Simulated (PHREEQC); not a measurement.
Consider water at 20 °C with 0.00255 mol HF, 0.0037 mol (CH3)4NF, 0.07 mol H2SiF6 and 3.5e-05 mol H3PO4 per kg of water. Closed to the air; pH follows from the charge balance.

The numbers come from PHREEQC with the ion-association model, phreeqc.dat.

Q: The ionic strength comes out as 0.208 mol/kgw. What activity coefficients do H+, HF2-, H2PO4-, F-, SiF6-2 get?

A: H+ 0.80, HF2- 0.75, H2PO4- 0.74, F- 0.70, SiF6-2 0.30.

This is a speciation only: nothing precipitates in the calculation. The solution is supersaturated, for example in Quartz (slow to form), Chalcedony (slow to form), so a real one may precipitate; this is no full list. (CH3)4N+ isn't in the database: it is added as a free cation with an ion size of 4 Å. SiF6-2 is the database's only silicon fluoride.
